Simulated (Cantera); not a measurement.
# SiF₄ + O₃ + H₂ (silicon oxide and oxynitride deposition)

Charge: 1 mol SiF₄, 0.074 mol O₃, a varied amount of H₂, equilibrated at 10.0 mbar.

Method: chemical equilibrium by Gibbs-energy minimisation in Cantera with the NASA 1993 tables (ideal gas, pure condensed phases). Candidate condensed phases: H₂O, Si, SiO₂; 38 gas species. The tables' values for SiF₂, SiF₃ are old estimates. The tables hold silica as quartz up to 1696 K and as liquid above; real silica turns to tridymite and cristobalite and melts near 1996 K. Equilibrium is a limit: real reactors are often held back by kinetics, nucleation or transport.

Task: Map the stable condensed phases over T = 1325, 1400, 1475, 1550, 1625, 1700, 1775, 1850, 1925, 2000, 2075 K and n(H₂) in mol = 12, 16, 20, 24, 29, 33, 37, 41, 45, 49, 53, 57.

Result: 
```
T in K \ n(H₂) in mol
         12 16 20 24 29 33 37 41 45 49 53 57
   2075   A  A  A  A  A  A  A  A  A  A  A  A
   2000   A  A  A  A  A  A  A  A  A  A  A  A
   1925   A  A  A  A  A  A  A  A  A  A  A  A
   1850   A  A  A  A  A  A  A  A  A  A  A  A
   1775   A  A  A  A  A  A  A  A  A  A  A  A
   1700   A  A  A  A  A  A  A  A  A  A  A  A
   1625   B  A  A  A  A  A  A  A  A  A  A  A
   1550   B  B  B  B  B  B  B  A  A  A  A  A
   1475   B  B  B  B  B  B  B  B  B  B  B  B
   1400   B  B  B  B  B  B  B  B  B  B  B  B
   1325   B  B  B  B  B  B  B  B  B  B  B  B
```
A: gas only; B: SiO₂.
